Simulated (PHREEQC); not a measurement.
# Sulfide liquor

Make-up at 25 °C: 20 mmol/kgw Na2S, 0.078 mmol/kgw NaHCO3, 0.18 mmol/kgw FeCl2 and 22 mmol/kgw NaH2PO4. Closed to the air; pH follows from the charge balance.

Computed with PHREEQC (ion-association model, phreeqc.dat).

```yaml
pH: 8.15
ionic_strength: 0.0810 mol/kgw
specific_conductance: 5140 µS/cm
density: 1.001 g/cm³
total_alkalinity: 40.1 meq/kg
```

```json
[
 {"species": "Na+", "molality": "0.0611", "activity": "0.0487", "log γ": "-0.098"},
 {"species": "HPO4-2", "molality": "0.0199", "activity": "0.00800", "log γ": "-0.396"},
 {"species": "HS-", "molality": "0.0186", "activity": "0.0145", "log γ": "-0.109"},
 {"species": "H2PO4-", "molality": "0.00113", "activity": "0.000907", "log γ": "-0.096"},
 {"species": "NaHPO4-", "molality": "0.000950", "activity": "0.000761", "log γ": "-0.096"},
 {"species": "H2S", "molality": "0.000875", "activity": "0.000891", "log γ": "0.008"},
 {"species": "Cl-", "molality": "0.000360", "activity": "0.000281", "log γ": "-0.107"},
 {"species": "Fe(HS)3-", "molality": "0.000121", "activity": "9.56e-5", "log γ": "-0.101"}
]
```

No solid was allowed to form. Saturation is exceeded, for instance for Mackinawite, FeS(ppt); the values hold only as long as no solid forms.
